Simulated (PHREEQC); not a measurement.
A solution holds 0.0034 mol FeCl3, 8.4e-05 mol MgSO4 and 0.00055 mol NaF per kg of water, at 25 °C. Closed to the air; pH follows from the charge balance.

Computed with PHREEQC (ion-association model, phreeqc.dat).

Problem. Give the saturation index SI = log(IAP/K) of Goethite (FeOOH), Hematite (Fe2O3), Fe(OH)3(a) (Fe(OH)3), before anything precipitates. Which could form?

Solution. Goethite +5.56; Hematite +13.13; Fe(OH)3(a) -0.33. Supersaturated: Goethite, Hematite. (pH 2.71.)

Fluoro complexes past AlF4- and FeF3 are missing from the database.

A positive SI says that a solid can form, not how fast.
